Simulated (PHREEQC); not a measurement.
Model water analysis in mmol/kgw, 25 °C, pH 6.32, pe 1.7:

```tsv
constituent	mmol/kgw
Na	0.827
K	0.473
Ca	0.893
Mg	0.635
Cl	0.58
S(6)	0.45
Alkalinity (meq/kgw)	2.93
Si	0.00493
B	0.0028
Ba	0.00625
```

Valence states are taken as typed.

Model: ion-association model, phreeqc.dat, run in PHREEQC.

Precipitation was switched off in this run.

### Question
Predict the specific conductance.

### Answer
specific conductance 437 µS/cm.

### Question
In which forms is Mg present?

### Answer
Mg+2 93 %, MgSO4 4.5 %, MgHCO3+ 2.3 % of the Mg.

Examples of supersaturated solids here: Barite. Others may be too. Complexes and solids missing from the database can't appear.
